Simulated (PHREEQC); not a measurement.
PHREEQC input (ion-association model, wateq4f.dat):

```
SOLUTION_SPECIES
  PO4-3 + 3H+ = H3PO4  # constants of phreeqc.dat
    -log_k 21.721
    -delta_h -10.1 kJ
SOLUTION 1
  temp 20
  units mol/kgw
  pH 7 charge
  P 0.2
  K 0.2
  S(6) 0.0024
  Na 0.0048
END
```

Output:

```
Initial solution 1.

-----------------------------Solution composition------------------------------

	Elements           Molality       Moles

	K                 2.000e-01   2.000e-01
	Na                4.800e-03   4.800e-03
	P                 2.000e-01   2.000e-01
	S(6)              2.400e-03   2.400e-03

----------------------------Description of solution----------------------------

                                       pH  =   4.398      Charge balance
                                       pe  =   4.000
                        Activity of water  =   0.993
                 Ionic strength (mol/kgw)  =   2.066e-01
                       Mass of water (kg)  =   1.000e+00
                 Total alkalinity (eq/kg)  =  -3.457e-14
                       Temperature (°C)  =  20.00
                  Electrical balance (eq)  =   1.670e-13
 Percent error, 100*(Cat-|An|)/(Cat+|An|)  =   0.00
                               Iterations  =  12
                                  Total H  = 1.114124e+02
                                  Total O  = 5.631582e+01

----------------------------Distribution of species----------------------------

                                               Log       Log       Log    mole V
   Species          Molality    Activity  Molality  Activity     Gamma  cm³/mol

   H+              5.019e-05   4.003e-05    -4.299    -4.398    -0.098      0.00
   OH-             2.385e-10   1.684e-10    -9.622    -9.774    -0.151     (0)
   H2O             5.551e+01   9.931e-01     1.744    -0.003     0.000     18.05
H(0)          2.276e-20
   H2              1.138e-20   1.194e-20   -19.944   -19.923     0.021     (0)
K             2.000e-01
   K+              1.993e-01   1.417e-01    -0.701    -0.849    -0.148     (0)
   KSO4-           6.267e-04   4.673e-04    -3.203    -3.330    -0.127     (0)
   KHPO4-          8.264e-05   6.163e-05    -4.083    -4.210    -0.127     (0)
Na            4.800e-03
   Na+             4.786e-03   3.560e-03    -2.320    -2.449    -0.129     (0)
   NaSO4-          1.188e-05   8.858e-06    -4.925    -5.053    -0.127     (0)
   NaHPO4-         2.075e-06   1.548e-06    -5.683    -5.810    -0.127     (0)
O(0)          0.000e+00
   O2              0.000e+00   0.000e+00   -54.201   -54.181     0.021     (0)
P             2.000e-01
   H2PO4-          1.984e-01   1.479e-01    -0.702    -0.830    -0.127     (0)
   H3PO4           7.826e-04   8.207e-04    -3.106    -3.086     0.021     (0)
   HPO4-2          7.505e-04   2.230e-04    -3.125    -3.652    -0.527     (0)
   KHPO4-          8.264e-05   6.163e-05    -4.083    -4.210    -0.127     (0)
   NaHPO4-         2.075e-06   1.548e-06    -5.683    -5.810    -0.127     (0)
   PO4-3           3.480e-11   2.269e-12   -10.458   -11.644    -1.186     (0)
S(6)          2.400e-03
   SO4-2           1.759e-03   5.128e-04    -2.755    -3.290    -0.535     (0)
   KSO4-           6.267e-04   4.673e-04    -3.203    -3.330    -0.127     (0)
   NaSO4-          1.188e-05   8.858e-06    -4.925    -5.053    -0.127     (0)
   HSO4-           2.463e-06   1.794e-06    -5.609    -5.746    -0.138     (0)

------------------------------Saturation indices-------------------------------

  Phase               SI** log IAP   log K(293 K,   1 atm)

  H2(g)           -16.80    -19.92   -3.13  H2
  H2O(g)           -1.64     -0.00    1.64  H2O
  Mirabilite       -6.87     -8.22   -1.35  Na2SO4:10H2O
  O2(g)           -51.33    -54.18   -2.85  O2
  Thenardite       -8.02     -8.19   -0.17  Na2SO4

**For a gas, SI = log10(fugacity). Fugacity = pressure * phi / 1 atm.
  For ideal gases, phi = 1.
```

No solid was allowed to form. H3PO4, which wateq4f.dat lacks, is added to it with the constant of phreeqc.dat. Rows of some solids may be left out of the saturation table. The pe isn't typed and stays at its default of 4, so the indices of metals, sulfur and redox gases mean little.
